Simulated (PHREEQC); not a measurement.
Part of a PHREEQC output (ion-association model, phreeqc.dat) (species under 1e-09 mol/kgw left out):

```
Initial solution 1.

-----------------------------Solution composition------------------------------

	Elements           Molality       Moles

	Cl                2.800e-02   2.800e-02
	Cu(2)             1.200e-01   1.200e-01
	N(5)              5.100e-02   5.100e-02
	Na                2.800e-02   2.800e-02
	S(6)              1.200e-01   1.200e-01

----------------------------Description of solution----------------------------

                                       pH  =   1.780      Charge balance
                                       pe  =   4.000
    Specific Conductance (µS/cm,  35°C)  = 25306
                        Density (g/cm³)  =   1.01503
                               Volume (L)  =   1.00884
                        Activity of water  =   0.995
                 Ionic strength (mol/kgw)  =   3.137e-01
                       Mass of water (kg)  =   1.000e+00
                 Total alkalinity (eq/kg)  =  -5.100e-02
                       Temperature (°C)  =  35.00
                  Electrical balance (eq)  =   3.708e-12
 Percent error, 100*(Cat-|An|)/(Cat+|An|)  =   0.00
                               Iterations  =  11
                                  Total H  = 1.110634e+02
                                  Total O  = 5.613922e+01

----------------------------Distribution of species----------------------------

                                               Log       Log       Log    mole V
   Species          Molality    Activity  Molality  Activity     Gamma  cm³/mol

   H+              2.133e-02   1.659e-02    -1.671    -1.780    -0.109      0.00
   H2O             5.551e+01   9.946e-01     1.744    -0.002     0.000     18.12
Cl            2.800e-02
   Cl-             2.570e-02   1.743e-02    -1.590    -1.759    -0.169     18.78
   CuCl+           2.274e-03   1.547e-03    -2.643    -2.810    -0.167     -0.84
   CuCl2           1.496e-05   1.608e-05    -4.825    -4.794     0.031     41.14
   CuCl3-          1.734e-09   1.180e-09    -8.761    -8.928    -0.167     (0)
Cu(2)         1.200e-01
   Cu+2            7.314e-02   2.054e-02    -1.136    -1.687    -0.551    -25.66
   CuSO4           4.457e-02   4.791e-02    -1.351    -1.320     0.031     14.18
   CuCl+           2.274e-03   1.547e-03    -2.643    -2.810    -0.167     -0.84
   CuCl2           1.496e-05   1.608e-05    -4.825    -4.794     0.031     41.14
   CuOH+           1.810e-08   1.232e-08    -7.742    -7.910    -0.167     (0)
   CuCl3-          1.734e-09   1.180e-09    -8.761    -8.928    -0.167     (0)
N(5)          5.100e-02
   NO3-            5.100e-02   3.315e-02    -1.292    -1.479    -0.187     30.84
Na            2.800e-02
   Na+             2.647e-02   1.918e-02    -1.577    -1.717    -0.140     -0.38
   NaSO4-          1.526e-03   1.092e-03    -2.816    -2.962    -0.146     18.39
S(6)          1.200e-01
   CuSO4           4.457e-02   4.791e-02    -1.351    -1.320     0.031     14.18
   SO4-2           4.423e-02   1.068e-02    -1.354    -1.971    -0.617     17.67
   HSO4-           2.967e-02   2.162e-02    -1.528    -1.665    -0.138     41.33
   NaSO4-          1.526e-03   1.092e-03    -2.816    -2.962    -0.146     18.39

------------------------------Saturation indices-------------------------------

  Phase               SI** log IAP   log K(308 K,   1 atm)

  H2(g)           -11.63    -14.75   -3.12  H2
  H2O(g)           -1.26     -0.00    1.26  H2O
  Halite           -5.05     -3.48    1.58  NaCl
  O2(g)           -56.80    -59.76   -2.96  O2

**For a gas, SI = log10(fugacity). Fugacity = pressure * phi / 1 atm.
  For ideal gases, phi = 1.
```

**Question.** What share of the Cl does its main species hold, and what mean charge does dissolved Cl carry?

**Answer.** Cl- holds 92 % of the Cl; over all its species the charge per Cl is -0.84.

No solid was allowed to form. Rows of some solids may be left out of the saturation table. The pe isn't typed and stays at its default of 4, so the indices of metals, sulfur and redox gases mean little. Solids whose constants lack an enthalpy keep their 25 °C log K in the table.
